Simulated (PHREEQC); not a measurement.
Dissolve 29.7 mmol/kgw TMAH, 0.045 mmol/kgw H4SiO4 and 0.5 mmol/kgw CO2 at 45 °C. Closed to the air; pH follows from the charge balance.

Computed with PHREEQC (ion-association model, phreeqc.dat).

### Question
Give the saturation index SI = log(IAP/K) of Quartz (SiO2), SiO2(a) (SiO2), Chalcedony (SiO2), before anything precipitates. Which could form?

### Answer
Quartz -3.01; SiO2(a) -4.16; Chalcedony -3.38. All of them are undersaturated. (pH 11.78.)

(CH3)4N+ isn't in the database: it is added as a free cation with an ion size of 4 Å. Constants without temperature data keep their 25 °C values here.
